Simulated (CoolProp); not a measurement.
The fluid at 381.38 K and 0.184 MPa (stagnation) flows isentropically through a choked orifice. The same conditions are run with several fluids, on thermodynamics alone (safety and materials aside).

Computed with CoolProp (reference Helmholtz-energy equation of state of each fluid (acetone: Lemmon 2006; C3F8 (R218): Lemmon 2006; R407C: Lemmon 2003; chloromethane (R40): Thol 2014; R1233zd(E): Akasaka 2022)). Blends and air are pseudo-pure fits.

Problem. Rank acetone, C3F8 (R218), R407C, chloromethane (R40), R1233zd(E) by throat to inlet pressure ratio, highest first.

Solution. C3F8 (R218) (0.597), R1233zd(E) (0.592), acetone (0.587), R407C (0.582), chloromethane (R40) (0.558)

| fluid | mass flux (kg/(m² s)) | throat temperature (K) |
|---|---|---|
| acetone | 504 | 361.3 |
| C3F8 (R218) | 880 | 371.5 |
| R407C | 608 | 360.4 |
| chloromethane (R40) | 482 | 342.4 |
| R1233zd(E) | 743 | 366.8 |
